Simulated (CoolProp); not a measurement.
A single-stage vapour-compression cycle with the fluid: evaporating at 288.15 K (dew point), condensing at 346.15 K (bubble point), superheat 2 K, subcooling 0 K, compressor efficiency 0.85, no pressure losses. The same conditions are run with several fluids, on thermodynamics alone (safety and materials aside).

The numbers come from the reference Helmholtz-energy equation of state of each fluid (propyne: Polt 1992; R245fa: Akasaka 2015; isobutene: Lemmon 2005; 1-butene: Lemmon 2005; R365MFC: Lemmon 2016; n-pentane: Thol 2019) in CoolProp. The equations of Platzer and Polt are older, rougher fits.

```json
[
 {"fluid": "propyne", "cooling COP": "3.23", "pressure ratio": "___", "discharge temperature (K)": "371.5", "refrigerating effect (kJ/kg)": "333", "volumetric capacity (kJ/m³)": "___"},
 {"fluid": "R245fa", "cooling COP": "3.06", "pressure ratio": "6.52", "discharge temperature (K)": "346.1", "refrigerating effect (kJ/kg)": "119", "volumetric capacity (kJ/m³)": "698"},
 {"fluid": "isobutene", "cooling COP": "3.06", "pressure ratio": "4.73", "discharge temperature (K)": "349.2", "refrigerating effect (kJ/kg)": "228", "volumetric capacity (kJ/m³)": "1270"},
 {"fluid": "1-butene", "cooling COP": "3.10", "pressure ratio": "4.73", "discharge temperature (K)": "351.2", "refrigerating effect (kJ/kg)": "233", "volumetric capacity (kJ/m³)": "___"},
 {"fluid": "R365MFC", "cooling COP": "3.06", "pressure ratio": "7.77", "discharge temperature (K)": "346.1", "refrigerating effect (kJ/kg)": "119", "volumetric capacity (kJ/m³)": "279"},
 {"fluid": "n-pentane", "cooling COP": "3.18", "pressure ratio": "6.61", "discharge temperature (K)": "346.1", "refrigerating effect (kJ/kg)": "237", "volumetric capacity (kJ/m³)": "___"}
]
```

Question: What belongs in the gaps?

Answer: 
- propyne, pressure ratio: 4.47
- propyne, volumetric capacity (kJ/m³): 2620
- 1-butene, volumetric capacity (kJ/m³): 1260
- n-pentane, volumetric capacity (kJ/m³): 338

The compression ends wet for: R245fa; R365MFC; n-pentane.
